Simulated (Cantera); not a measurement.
A closed system holds: 1 mol CHF3, 0.12 mol CH4, 0.095 mol H2, at 3448.15 K and 8.25 Torr.

Cantera equilibrium calculation (NASA polynomials, part measured and part estimated; ideal gas, pure solids and liquids). Candidate condensed phases: C, C6H6, C7H8, C8H18; 95 gas species. Rates play no part.

Base state: F 0.448, HF 0.233, H 0.163, C 0.0556, C3 0.0463, CF 0.0342, C2 0.0173, H2 0.00106 (mole fractions); condensed: gas only.

Problem. What changes in the equilibrium state with this change: H2 from 0.095 to 2.3 mol?

Solution. 
```json
[
 {"species": "H", "before": "0.163", "after": "0.524"},
 {"species": "HF", "before": "0.233", "after": "0.237"},
 {"species": "F", "before": "0.448", "after": "0.142"},
 {"species": "CF", "before": "0.0342", "after": "0.00849"},
 {"species": "H2", "before": "0.00106", "after": "0.0110"},
 {"species": "C3", "before": "0.0463", "after": "0.0223"},
 {"species": "C2", "before": "0.0173", "after": "0.0106"},
 {"species": "C", "before": "0.0556", "after": "0.0436"},
 {"species": "CF2", "before": "0.000575", "after": "4.51e-5"},
 {"species": "C2H2 (acetylene)", "before": "1.80e-5", "after": "0.000114"},
 {"species": "C5", "before": "0.000243", "after": "7.20e-5"}
]
```

Problem. What changes in the equilibrium state with this change: temperature from 3448.15 K to 2725 K?

Solution. 
| species | before | after |
|---|---|---|
| HF | 0.233 | 0.574 |
| F | 0.448 | 0.362 |
| CF2 | 0.000575 | 0.0384 |
| H | 0.163 | 0.00201 |
| C | 0.0556 | 0.000258 |
| C2 | 0.0173 | 0.000107 |
| C3 | 0.0463 | 0.00111 |
| CF | 0.0342 | 0.0222 |
| CF4 | <1e-9 | 2.12e-5 |
| CF3 | 6.37e-8 | 1.00e-4 |
| CH | 4.50e-5 | 6.76e-8 |
| C2H | 0.000823 | 5.75e-6 |
| H2 | 0.00106 | 1.14e-5 |
| C(graphite), mol | 0 | 0.933 |
